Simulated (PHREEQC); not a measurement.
# Reverse-osmosis reject (model solution)

A made-up water analysis in mg/kgw, 25 °C, pH 6.96, pe 0.3:

| constituent | mg/kgw |
|---|---|
| Na | 592 |
| K | 10.5 |
| Ca | 15.4 |
| Mg | 86.5 |
| Cl | 123 |
| S(6) as SO4 | 1140 |
| Alkalinity as HCO3 | 456 |
| Ba | 2.75 |

Valence states are taken as typed.

All values are PHREEQC results (ion-association model, wateq4f.dat), not measurements.

Precipitation was switched off in this run.

Task: Predict the ionic strength, charge-balance error.

Result: ionic strength 0.0432 mol/kgw; charge-balance error -1.2 %.

Task: In which forms is S present?

Result: SO4-2 83 %, MgSO4 10 %, NaSO4- 5.0 %, CaSO4 1.0 % of the S.

Examples of supersaturated solids here: Barite. Others may be too.
